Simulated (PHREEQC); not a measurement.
PHREEQC input (ion-association model, phreeqc.dat):

```
SOLUTION 1
  temp 40
  units mmol/kgw
  pH 7 charge
END
USE solution 1
INCREMENTAL_REACTIONS true
KINETICS 1
  Quartz
    -formula SiO2
    -m0 0.32
    -parms 0.51 1
  -steps 800000 470000 740000 1.17e+06 1.87e+06 2.95e+06 4.7e+06 7.4e+06 1.17e+07 1.87e+07 2.95e+07 4.7e+07 7.4e+07 1.17e+08 1.87e+08 2.95e+08
  -cvode true
EQUILIBRIUM_PHASES 1
  CO2(g) -2.5 10
  O2(g) -0.68 10
SELECTED_OUTPUT 1
  -reset false
  -pH true
  -pe true
  -ionic_strength true
  -water true
  -kinetic_reactants Quartz
  -totals C Si C(-4) C(4)
  -molalities H+ H4SiO4 CO3-2 OH- O2 HCO3- CO2 (CO2)2 H3SiO4- H2SiO4-2
  -saturation_indices Quartz
PRINT
  -reset false
END
```

Selected output (columns that matter, 16 of 16 rows; time (s) added in front):

```
time (s)	pH	mu	Si	m_H+	m_H4SiO4	m_OH-	m_HCO3-	si_Quartz	k_Quartz	dk_Quartz
800000	5.2111	6.1694e-06	1.5096e-08	6.1693e-06	1.5095e-08	4.7744e-09	6.1644e-06	-4.051	0.32	-1.5096e-08
1.27e+06	5.2111	6.1694e-06	2.3964e-08	6.1693e-06	2.3963e-08	4.7744e-09	6.1644e-06	-3.8503	0.32	-8.8684e-09
2.01e+06	5.2111	6.1694e-06	3.7926e-08	6.1693e-06	3.7925e-08	4.7744e-09	6.1644e-06	-3.651	0.32	-1.3962e-08
3.18e+06	5.2111	6.1694e-06	5.9998e-08	6.1693e-06	5.9995e-08	4.7744e-09	6.1644e-06	-3.4518	0.32	-2.2072e-08
5.05e+06	5.2111	6.1694e-06	9.5267e-08	6.1693e-06	9.5263e-08	4.7744e-09	6.1644e-06	-3.251	0.32	-3.5269e-08
8e+06	5.2111	6.1694e-06	1.5088e-07	6.1693e-06	1.5088e-07	4.7744e-09	6.1644e-06	-3.0513	0.32	-5.5618e-08
1.27e+07	5.2111	6.1694e-06	2.3945e-07	6.1693e-06	2.3944e-07	4.7744e-09	6.1644e-06	-2.8507	0.32	-8.8562e-08
2.01e+07	5.2111	6.1694e-06	3.7878e-07	6.1693e-06	3.7876e-07	4.7744e-09	6.1644e-06	-2.6515	0.32	-1.3933e-07
3.18e+07	5.2111	6.1694e-06	5.9882e-07	6.1694e-06	5.988e-07	4.7744e-09	6.1644e-06	-2.4526	0.32	-2.2004e-07
5.05e+07	5.2111	6.1694e-06	9.4992e-07	6.1694e-06	9.4988e-07	4.7744e-09	6.1644e-06	-2.2522	0.32	-3.511e-07
8e+07	5.2111	6.1694e-06	1.5023e-06	6.1694e-06	1.5023e-06	4.7744e-09	6.1644e-06	-2.0531	0.32	-5.5242e-07
1.27e+08	5.2111	6.1694e-06	2.3787e-06	6.1694e-06	2.3786e-06	4.7744e-09	6.1644e-06	-1.8536	0.32	-8.7635e-07
2.01e+08	5.2111	6.1695e-06	3.7492e-06	6.1694e-06	3.7491e-06	4.7743e-09	6.1644e-06	-1.656	0.32	-1.3706e-06
3.18e+08	5.2111	6.1695e-06	5.8936e-06	6.1695e-06	5.8934e-06	4.7743e-09	6.1643e-06	-1.4595	0.31999	-2.1444e-06
5.05e+08	5.211	6.1696e-06	9.2637e-06	6.1695e-06	9.2634e-06	4.7743e-09	6.1643e-06	-1.2631	0.31999	-3.3701e-06
8e+08	5.211	6.1697e-06	1.444e-05	6.1696e-06	1.444e-05	4.7742e-09	6.1642e-06	-1.0703	0.31999	-5.1764e-06
```

Species that the database lacks are ignored. At this temperature some constants are extrapolated from 25 °C, and those without enthalpy data are left unchanged.
